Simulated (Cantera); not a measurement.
**Reactions in the system N-Nb-O**

Cantera with NASA thermochemical tables; ideal gases at 1 bar, condensed phases pure. Values are per mole of reaction as written; species without (g) are pure solids or liquids, kept so even where they would boil at 1 bar. NbO: taken at fixed stoichiometry.

3 NbO + N2O(g) ⇌ 2 NO2(g) + 3 Nb

```csv
T (K),ΔH° (kJ),ΔS° (J/K),ΔG° (kJ),log10 K
1000,1233.0,210.1,1022.9,-53.43
1100,1231.0,208.2,1002.0,-47.58
1200,1228.8,206.3,981.3,-42.71
1300,1226.6,204.5,960.8,-38.60
1400,1224.2,202.7,940.4,-35.09
1500,1221.8,201.1,920.2,-32.04
1600,1219.3,199.5,900.2,-29.39
1700,1216.8,197.9,880.3,-27.05
1800,1214.2,196.4,860.6,-24.97
1900,1211.6,195.0,841.0,-23.12
```
